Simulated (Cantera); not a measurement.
Charge: 1 mol TiN, 0.19 mol C, 0.023 mol N2, equilibrated at 1698.15 K and 3.75 Torr.

Equilibrium computed with Cantera from the NASA thermochemical tables; the gas is ideal and each condensed phase is pure. Candidate condensed phases: C, Ti, TiC, TiN; 13 gas species. Mutual solubility and eutectic melting of coexisting phases are not modelled. TiN, TiC: taken at fixed stoichiometry. Condensed phases not in the tables: solid solutions among these carbides, nitrides and lower oxides. Kinetics and transport are ignored.

What is the equilibrium state?


```json
{
  "x(N2)": "1.00",
  "n(TiC(s))": "0.190 mol",
  "n(TiN(s))": "0.810 mol",
  "gas_amount": "0.1180 mol",
  "log10 activity of C(graphite) (absent)": "-0.70",
  "log10 activity of Ti(β) (absent)": "-4.31"
}
```
